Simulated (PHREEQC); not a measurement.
Predominance of Fe at 10 °C: total Fe 4e-06 mol/kgw, Br 0.0019, in an inert sodium salt; pH is set by adding NaOH or an inert acid, and the ionic strength runs from 0.0067 to 0.13 mol/kgw over the map. No CO2 enters from the air. The second axis is pe, inside the stability field of water, with full redox equilibrium. Only these solids could form: Hematite, Magnetite.  Each point names the form that holds most of the Fe.

The numbers come from PHREEQC with the ion-association model, wateq4f.dat.

Q: Which form predominates at each of these points? (1) pH 10, pe -8.5 (Eh -0.48 V); (2) pH 9, pe 11 (Eh 0.62 V); (3) pH 2, pe 3.5 (Eh 0.20 V); (4) pH 13, pe -11.5 (Eh -0.65 V); (5) pH 4, pe 11 (Eh 0.62 V).

A: (1) Magnetite (solid); (2) Hematite (solid); (3) Fe+2; (4) Magnetite (solid); (5) Hematite (solid).

Phases and species missing from the database can't appear, and slow reactions may keep a real system off this map. Constants without temperature data keep their 25 °C values here. Solid Fe(OH)2 and iron metal are not in the database. Bromine and chlorine redox is not in the database.
